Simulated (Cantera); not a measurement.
**Thermodynamics of silicon oxide and oxynitride deposition, feed SiH4 + CO2 + N2**

Feed: 1 mol SiH4, a varied amount of CO2, 27 mol N2, at 0.133 bar.

Equilibrium computed with Cantera from the NASA thermochemical tables; the gas is ideal and each condensed phase is pure. Candidate condensed phases: C, C6H6, C7H8, C8H18, H2O, Si, SiC, SiO2, Si2N2O, Si3N4; 151 gas species. N2 is the only nitrogen source here; it is nearly inert below about 1500 K, so the nitride shown seldom forms there in practice. Mutual solubility and eutectic melting of coexisting phases are not modelled. The tables hold silica as quartz up to 1696 K and as liquid above; real silica turns to tridymite and cristobalite and melts near 1996 K. Rates play no part.

**Question.** Map the stable condensed phases over T = 598, 673, 748, 823, 898, 973, 1048, 1123, 1198, 1273, 1348, 1423 K and n(CO2) in mol = 1.4, 2, 2.9, 4.2, 6.1, 8.9, 13.

**Answer.** 
```
T in K \ n(CO2) in mol
         1.4   2 2.9 4.2 6.1 8.9  13
   1423    A   A   B   B   B   B   B
   1348    A   A   B   B   B   B   B
   1273    A   B   B   B   B   B   B
   1198    A   B   B   B   B   B   B
   1123    C   C   B   B   B   B   B
   1048    C   C   B   B   B   B   B
    973    C   C   B   B   B   B   B
    898    C   C   B   B   B   B   B
    823    C   C   C   B   B   B   B
    748    C   C   C   C   C   C   C
    673    C   C   C   C   C   C   C
    598    C   C   C   C   C   C   C
```
A: SiO2 + Si2N2O; B: SiO2; C: C + SiO2.
